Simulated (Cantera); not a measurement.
A Cantera script and what it prints.

```python
import numpy as np
import cantera as ct

gas_names = """
    C CCL CCL2 CCL3 CCL4 CH CHCL CHCL3 CH2 CH2CL2 CH3 CH3CL CH4 C2 C2CL2 C2CL4 C2CL6 C2H C2HCL
    C2H2,acetylene C2H2,vinylidene C2H3,vinyl C2H4 C2H5 C2H6 C3 C3H3,propargyl C3H4,allene C3H4,propyne
    C3H4,cyclo- C3H5,allyl C3H6,propylene C3H6,cyclo- C3H7,n-propyl C3H7,i-propyl C3H8 C4 C4H2
    C4H4,1,3-cyclo- C4H6,butadiene C4H6,2-butyne C4H6,cyclo- C4H8,1-butene C4H8,cis2-buten
    C4H8,tr2-butene C4H8,isobutene C4H8,cyclo- C4H9,n-butyl C4H9,i-butyl C4H9,s-butyl C4H9,t-butyl
    C4H10,isobutane C4H10,n-butane C5 C5H6,1,3cyclo- C5H8,cyclo- C5H10,1-pentene C5H10,cyclo-
    C5H11,pentyl C5H11,t-pentyl C5H12,n-pentane C5H12,i-pentane CH3C(CH3)2CH3 C6H2 C6H5,phenyl C6H6
    C6H10,cyclo- C6H12,1-hexene C6H12,cyclo- C6H13,n-hexyl C7H7,benzyl C7H8 C7H14,1-heptene
    C7H15,n-heptyl C7H16,n-heptane C8H8,styrene C8H10,ethylbenz C8H16,1-octene C8H17,n-octyl
    C8H18,isooctane C8H18,n-octane C9H19,n-nonyl C10H8,naphthale C10H21,n-decyl C12H9,o-bipheny
    C12H10,bipheny CL CL2 H HCL H2 Ti TiCL TiCL2 TiCL3 TiCL4
""".split()
cond_names = """
    C(gr) C6H6(L) C7H8(L) C8H18(L),n-octa Ti(a) Ti(b) Ti(L) TiC(s) TiC(L) TiCL2(s) TiCL3(s) TiCL4(L)
""".split()


def load(file, names, dense=False):
    # The tables refer to 1 bar. Condensed volumes are neglected.
    table = {s.name: s for s in ct.Species.list_from_file(file)}
    out = []
    for n in names:
        d = dict(table[n].input_data)
        d["thermo"] = dict(d["thermo"], **{"reference-pressure": 1e5})
        if dense:
            d["equation-of-state"] = {"model": "constant-volume", "density": "1e6 g/cm^3"}
        out.append(ct.Species.from_dict(d))
    return out


gas = ct.Solution(thermo="ideal-gas", species=load("nasa_gas.yaml", gas_names))
cond = {s.name: ct.Solution(thermo="fixed-stoichiometry", species=[s], name=s.name)
        for s in load("nasa_condensed.yaml", cond_names, dense=True)}
atoms = {
    'TiCl4': {'Ti': 1, 'CL': 4},
    'CH4': {'C': 1, 'H': 4},
}
top_T = {'C(gr)': 4500, 'TiCL2(s)': 1300, 'TiCL3(s)': 1000}  # K; cautious upper limits of use, not melting points


def equilibrate(T, P, feed):
    n = {}
    for name, mol in feed.items():
        for a, k in atoms[name].items():
            n[a] = n.get(a, 0.0) + k * mol
    gas.TPX = T, P, n
    mass = sum(n.values()) * gas.mean_molecular_weight
    gas.equilibrate("TP")
    valid = [c for c in cond.values() if c.min_temp <= T <= top_T.get(c.name, c.max_temp)]
    mix = ct.Mixture([(gas, mass / gas.mean_molecular_weight)] + [(c, 0.0) for c in valid])
    mix.T, mix.P = T, P
    mix.equilibrate("TP", solver="vcs", rtol=1e-11, max_steps=5000)
    return mix


results = []
feed = {'TiCl4': 1, 'CH4': 0.18}  # mol
T = 1198.15  # K
for P in [10, 37, 140, 520, 1900, 7200, 27000, 100000]:
    mix = equilibrate(T, P, feed)
    results.append((T, P, feed, dict(zip(mix.species_names, mix.species_moles))))

top = {s: max(r[3][s] / sum(r[3][g] for g in gas_names) for r in results) for s in gas_names}
cols = sorted((s for s in top if top[s] > 0.0001), key=lambda s: -top[s])[:6]
seen = [c for c in cond_names if any(r[3].get(c, 0) > 1e-12 for r in results)]
print("log10 of partial pressures in bar; condensed amounts in mol")
print(f"{'P/Pa':>10s}" + "".join(f"{s[:9]:>10s}" for s in cols + seen))
for T, P, feed, n in results:
    ng = sum(n[g] for g in gas_names)
    print(f"{P:10.4g}" + "".join(f"{np.log10(max(n[s] / ng * P / 1e5, 1e-99)):10.3f}" for s in cols)
          + "".join(f"{n.get(c, 0):10.4g}" for c in seen))
```

Output:

```
log10 of partial pressures in bar; condensed amounts in mol
      P/Pa     TiCL4       HCL     TiCL3        H2       CH4     TiCL2     C(gr)    TiC(s)
        10    -4.524    -4.402    -4.549    -5.662   -13.120    -7.965    0.1336   0.04637
        37    -3.882    -3.854    -4.067    -4.886   -11.568    -7.644    0.1211   0.05892
       140    -3.240    -3.310    -3.586    -4.119   -10.033    -7.324    0.1153   0.06468
       520    -2.618    -2.790    -3.120    -3.390    -8.575    -7.012    0.1163   0.06374
      1900    -2.012    -2.293    -2.665    -2.699    -7.193    -6.709     0.122   0.05803
      7200    -1.396    -1.798    -2.203    -2.017    -5.829    -6.401    0.1305   0.04947
   2.7e+04    -0.793    -1.321    -1.750    -1.365    -4.525    -6.100    0.1396   0.04024
     1e+05    -0.201    -0.860    -1.307    -0.739    -3.273    -5.804    0.1476   0.03162
```

These are equilibrium values from Cantera (NASA tables, ideal gas, pure condensed phases), not measurements of a reactor. The tables' values for TiCl2 are old estimates; treat these amounts as uncertain. TiC: taken at fixed stoichiometry.
